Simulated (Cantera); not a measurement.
Input (Python, Cantera) and output of one run.

```python
import numpy as np
import cantera as ct

gas_names = """
    AL ALH ALN ALO ALOH ALO2 ALO2H AL2 AL2O AL2O2 H HALO HNO HNO2 HNO3 HO2 H2 H2O H2O2 N NH NH2 NH3
    NH2OH NO NO2 NO3 N2 N2H2 N2H4 N2O O OH O2 O3
""".split()
cond_names = """
    AL(cr) AL(L) ALN(s) AL2O3(a) AL2O3(L) H2O(s) H2O(L)
""".split()


# ... load() reads the species with a 1 bar reference pressure and builds the phases ...
atoms = {
    'Al2O3': {'AL': 2, 'O': 3},
    'H2': {'H': 2},
    'N2': {'N': 2},
}
top_T = {'ALN(s)': 2750}  # K; cautious upper limits of use, not melting points


# ... equilibrate(T, P, feed) seeds the gas with the atoms and calls Mixture.equilibrate('TP', solver="vcs", rtol=1e-11, max_steps=5000) ...
results = []
P = 11000  # Pa
for T in [1275, 1375, 1475, 1575, 1675, 1775, 1875, 1975, 2075, 2175]:
    for m in [7.2, 31, 55, 79, 100, 130, 150]:
        feed = {'Al2O3': 1, 'H2': m, 'N2': 4.2}  # mol
        mix = equilibrate(T, P, feed)
        results.append((T, P, feed, dict(zip(mix.species_names, mix.species_moles))))

for T, P, feed, n in results:
    print(f"{T:7g} {feed['H2']:10.4g}  " + (" + ".join(c for c in cond_names if n.get(c, 0) > 1e-12) or "gas only"))
```

It prints:

```
   1275        7.2  ALN(s) + AL2O3(a)
   1275         31  ALN(s) + AL2O3(a)
   1275         55  ALN(s) + AL2O3(a)
   1275         79  ALN(s) + AL2O3(a)
   1275        100  ALN(s) + AL2O3(a)
   1275        130  ALN(s) + AL2O3(a)
   1275        150  ALN(s) + AL2O3(a)
   1375        7.2  ALN(s) + AL2O3(a)
   1375         31  ALN(s) + AL2O3(a)
   1375         55  ALN(s) + AL2O3(a)
   1375         79  ALN(s) + AL2O3(a)
   1375        100  ALN(s) + AL2O3(a)
   1375        130  ALN(s) + AL2O3(a)
   1375        150  ALN(s) + AL2O3(a)
   1475        7.2  ALN(s) + AL2O3(a)
   1475         31  ALN(s) + AL2O3(a)
   1475         55  ALN(s) + AL2O3(a)
   1475         79  ALN(s) + AL2O3(a)
   1475        100  ALN(s) + AL2O3(a)
   1475        130  ALN(s) + AL2O3(a)
   1475        150  ALN(s) + AL2O3(a)
   1575        7.2  ALN(s) + AL2O3(a)
   1575         31  ALN(s) + AL2O3(a)
   1575         55  ALN(s) + AL2O3(a)
   1575         79  ALN(s) + AL2O3(a)
   1575        100  ALN(s) + AL2O3(a)
   1575        130  ALN(s) + AL2O3(a)
   1575        150  ALN(s) + AL2O3(a)
   1675        7.2  ALN(s) + AL2O3(a)
   1675         31  ALN(s) + AL2O3(a)
   1675         55  ALN(s) + AL2O3(a)
   1675         79  ALN(s) + AL2O3(a)
   1675        100  ALN(s) + AL2O3(a)
   1675        130  ALN(s) + AL2O3(a)
   1675        150  ALN(s) + AL2O3(a)
   1775        7.2  ALN(s) + AL2O3(a)
   1775         31  AL2O3(a)
   1775         55  AL2O3(a)
   1775         79  AL2O3(a)
   1775        100  AL2O3(a)
   1775        130  AL2O3(a)
   1775        150  AL2O3(a)
   1875        7.2  AL2O3(a)
   1875         31  AL2O3(a)
   1875         55  AL2O3(a)
   1875         79  AL2O3(a)
   1875        100  AL2O3(a)
   1875        130  AL2O3(a)
   1875        150  AL2O3(a)
   1975        7.2  AL2O3(a)
   1975         31  AL2O3(a)
   1975         55  AL2O3(a)
   1975         79  AL2O3(a)
   1975        100  AL2O3(a)
   1975        130  AL2O3(a)
   1975        150  AL2O3(a)
   2075        7.2  AL2O3(a)
   2075         31  AL2O3(a)
   2075         55  AL2O3(a)
   2075         79  AL2O3(a)
   2075        100  AL2O3(a)
   2075        130  AL2O3(a)
   2075        150  AL2O3(a)
   2175        7.2  AL2O3(a)
   2175         31  AL2O3(a)
   2175         55  AL2O3(a)
   2175         79  AL2O3(a)
   2175        100  AL2O3(a)
   2175        130  AL2O3(a)
   2175        150  AL2O3(a)
```

These are equilibrium values from Cantera (NASA tables, ideal gas, pure condensed phases), not measurements of a reactor. Mutual solubility and eutectic melting of coexisting phases are not modelled. Condensed phases not in the tables: aluminium oxynitride.
